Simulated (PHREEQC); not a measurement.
PHREEQC input (ion-association model, wateq4f.dat):

```
SOLUTION 1
  temp 65
  units mmol/kgw
  pH 7 charge
  S(6) 26
  Cl 3.8
  Mg 1.9
END
```

Output (species under 1e-10 mol/kgw left out):

```
Initial solution 1.

-----------------------------Solution composition------------------------------

	Elements           Molality       Moles

	Cl                3.800e-03   3.800e-03
	Mg                1.900e-03   1.900e-03
	S(6)              2.600e-02   2.600e-02

----------------------------Description of solution----------------------------

                                       pH  =   1.567      Charge balance
                                       pe  =   4.000
                        Activity of water  =   0.999
                 Ionic strength (mol/kgw)  =   4.027e-02
                       Mass of water (kg)  =   1.000e+00
                 Total alkalinity (eq/kg)  =  -5.200e-02
                       Temperature (°C)  =  65.00
                  Electrical balance (eq)  =   2.024e-12
 Percent error, 100*(Cat-|An|)/(Cat+|An|)  =   0.00
                               Iterations  =   9
                                  Total H  = 1.110644e+02
                                  Total O  = 5.561022e+01

----------------------------Distribution of species----------------------------

                                               Log       Log       Log    mole V
   Species          Molality    Activity  Molality  Activity     Gamma  cm³/mol

   H+              3.179e-02   2.712e-02    -1.498    -1.567    -0.069      0.00
   H2O             5.551e+01   9.989e-01     1.744    -0.000     0.000     18.37
Cl            3.800e-03
   Cl-             3.800e-03   3.096e-03    -2.420    -2.509    -0.089     (0)
Mg            1.900e-03
   Mg+2            1.150e-03   5.565e-04    -2.939    -3.255    -0.315     (0)
   MgSO4           7.499e-04   7.569e-04    -3.125    -3.121     0.004     (0)
S(6)          2.600e-02
   HSO4-           2.021e-02   1.662e-02    -1.694    -1.779    -0.085     (0)
   SO4-2           5.037e-03   2.339e-03    -2.298    -2.631    -0.333     (0)
   MgSO4           7.499e-04   7.569e-04    -3.125    -3.121     0.004     (0)

------------------------------Saturation indices-------------------------------

  Phase               SI** log IAP   log K(338 K,   1 atm)

  Brucite         -14.61     -0.12   14.49  Mg(OH)2
  Epsomite         -3.99     -5.89   -1.90  MgSO4:7H2O
  H2(g)           -11.13    -14.44   -3.30  H2
  H2O(g)           -0.60     -0.00    0.60  H2O
  O2(g)           -49.05    -52.13   -3.08  O2

**For a gas, SI = log10(fugacity). Fugacity = pressure * phi / 1 atm.
  For ideal gases, phi = 1.
```

This is a speciation only: nothing precipitates in the calculation. Complexes and solids missing from the database can't appear. At this temperature some constants are extrapolated from 25 °C, and those without enthalpy data are left unchanged. Rows of some solids may be left out of the saturation table. The pe isn't typed and stays at its default of 4, so the indices of metals, sulfur and redox gases mean little. Solids whose constants lack an enthalpy keep their 25 °C log K in the table.
